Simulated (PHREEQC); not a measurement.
PHREEQC input (ion-association model, phreeqc.dat):

```
SOLUTION 1
  temp 25
  units mmol/kgw
  pH 7 charge
  Ca 0.58
END
```

Output:

```
Initial solution 1.

-----------------------------Solution composition------------------------------

	Elements           Molality       Moles

	Ca                5.800e-04   5.800e-04

----------------------------Description of solution----------------------------

                                       pH  =  11.036      Charge balance
                                       pe  =   4.000
    Specific Conductance (µS/cm,  25°C)  = 284
                        Density (g/cm³)  =   0.99710
                               Volume (L)  =   1.00295
                        Activity of water  =   1.000
                 Ionic strength (mol/kgw)  =   1.722e-03
                       Mass of water (kg)  =   1.000e+00
                 Total alkalinity (eq/kg)  =   1.160e-03
                       Temperature (°C)  =  25.00
                  Electrical balance (eq)  =  -1.958e-16
 Percent error, 100*(Cat-|An|)/(Cat+|An|)  =  -0.00
                               Iterations  =   9
                                  Total H  = 1.110136e+02
                                  Total O  = 5.550738e+01

----------------------------Distribution of species----------------------------

                                               Log       Log       Log    mole V
   Species          Molality    Activity  Molality  Activity     Gamma  cm³/mol

   OH-             1.151e-03   1.099e-03    -2.939    -2.959    -0.020     -4.10
   H+              9.621e-12   9.212e-12   -11.017   -11.036    -0.019      0.00
   H2O             5.551e+01   1.000e+00     1.744    -0.000     0.000     18.07
Ca            5.800e-04
   Ca+2            5.710e-04   4.761e-04    -3.243    -3.322    -0.079    -18.11
   CaOH+           8.982e-06   8.576e-06    -5.047    -5.067    -0.020     (0)
H(0)          1.201e-33
   H2              6.005e-34   6.008e-34   -33.221   -33.221     0.000     28.61
O(0)          2.309e-26
   O2              1.154e-26   1.155e-26   -25.938   -25.937     0.000     30.40

------------------------------Saturation indices-------------------------------

  Phase               SI** log IAP   log K(298 K,   1 atm)

  H2(g)           -30.12    -33.22   -3.10  H2
  H2O(g)           -1.50     -0.00    1.50  H2O
  O2(g)           -23.05    -25.94   -2.89  O2

**For a gas, SI = log10(fugacity). Fugacity = pressure * phi / 1 atm.
  For ideal gases, phi = 1.
```

This is a speciation only: nothing precipitates in the calculation. Rows of some solids may be left out of the saturation table. The pe isn't typed and stays at its default of 4, so the indices of metals, sulfur and redox gases mean little.
